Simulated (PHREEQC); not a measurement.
Part of a PHREEQC output (ion-association model, wateq4f.dat) (species under 1e-09 mol/kgw left out):

```
Initial solution 1.

-----------------------------Solution composition------------------------------

	Elements           Molality       Moles

	B                 6.200e-04   6.200e-04
	Cl                3.600e-02   3.600e-02
	F                 2.480e-03   2.480e-03
	Rb                3.600e-02   3.600e-02

----------------------------Description of solution----------------------------

                                       pH  =   2.988      Charge balance
                                       pe  =   4.000
                        Activity of water  =   0.999
                 Ionic strength (mol/kgw)  =   3.718e-02
                       Mass of water (kg)  =   1.000e+00
                 Total alkalinity (eq/kg)  =  -2.480e-03
                       Temperature (°C)  =   5.00
                  Electrical balance (eq)  =  -7.155e-13
 Percent error, 100*(Cat-|An|)/(Cat+|An|)  =  -0.00
                               Iterations  =   9
                                  Total H  = 1.110161e+02
                                  Total O  = 5.550774e+01

----------------------------Distribution of species----------------------------

                                               Log       Log       Log    mole V
   Species          Molality    Activity  Molality  Activity     Gamma  cm³/mol

   H+              1.182e-03   1.028e-03    -2.927    -2.988    -0.061      0.00
   H2O             5.551e+01   9.987e-01     1.744    -0.001     0.000     18.02
B             6.200e-04
   H3BO3           4.885e-04   4.927e-04    -3.311    -3.307     0.004     (0)
   BF4-            9.080e-05   7.511e-05    -4.042    -4.124    -0.082     (0)
   BF3OH-          2.406e-05   1.990e-05    -4.619    -4.701    -0.082     (0)
   BF2(OH)2-       1.646e-05   1.361e-05    -4.784    -4.866    -0.082     (0)
   BF(OH)3-        1.658e-07   1.372e-07    -6.780    -6.863    -0.082     (0)
Cl            3.600e-02
   Cl-             3.600e-02   3.011e-02    -1.444    -1.521    -0.078     (0)
F             2.480e-03
   F-              1.048e-03   8.753e-04    -2.980    -3.058    -0.078     (0)
   HF              9.481e-04   9.562e-04    -3.023    -3.019     0.004     (0)
   BF4-            9.080e-05   7.511e-05    -4.042    -4.124    -0.082     (0)
   BF3OH-          2.406e-05   1.990e-05    -4.619    -4.701    -0.082     (0)
   BF2(OH)2-       1.646e-05   1.361e-05    -4.784    -4.866    -0.082     (0)
   H2F2            4.702e-06   4.742e-06    -5.328    -5.324     0.004     (0)
   HF2-            3.122e-06   2.608e-06    -5.506    -5.584    -0.078     (0)
   BF(OH)3-        1.658e-07   1.372e-07    -6.780    -6.863    -0.082     (0)
Rb            3.600e-02
   Rb+             3.600e-02   3.033e-02    -1.444    -1.518    -0.074     (0)

------------------------------Saturation indices-------------------------------

  Phase               SI** log IAP   log K(278 K,   1 atm)

  H2(g)           -13.98    -17.03   -3.06  H2
  H2O(g)           -2.07     -0.00    2.06  H2O
  O2(g)           -62.52    -65.23   -2.71  O2

**For a gas, SI = log10(fugacity). Fugacity = pressure * phi / 1 atm.
  For ideal gases, phi = 1.
```

What share of the B does its main species hold, and what mean charge does dissolved B carry?

H3BO3 holds 79 % of the B; over all its species the charge per B is -0.21.

This is a speciation only: nothing precipitates in the calculation. Constants without temperature data keep their 25 °C values here. Real BF4- forms and hydrolyses slowly; the run takes it at equilibrium. Rows of some solids may be left out of the saturation table. The pe isn't typed and stays at its default of 4, so the indices of metals, sulfur and redox gases mean little. Solids whose constants lack an enthalpy keep their 25 °C log K in the table.
